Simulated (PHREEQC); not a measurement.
Dissolve 0.0099 mol NaOH, 8.6e-05 mol Na2B4O7 and 6.2e-07 mol H4SiO4 per kg of water at 20 °C. Closed to the air; pH follows from the charge balance.

Computed with PHREEQC (ion-association model, phreeqc.dat).

Task: Give the saturation index SI = log(IAP/K) of Quartz (SiO2), SiO2(a) (SiO2), Chalcedony (SiO2), before anything precipitates. Which could form?

Result: Quartz -4.43; SiO2(a) -5.73; Chalcedony -4.88. All of them are undersaturated. (pH 12.11.)
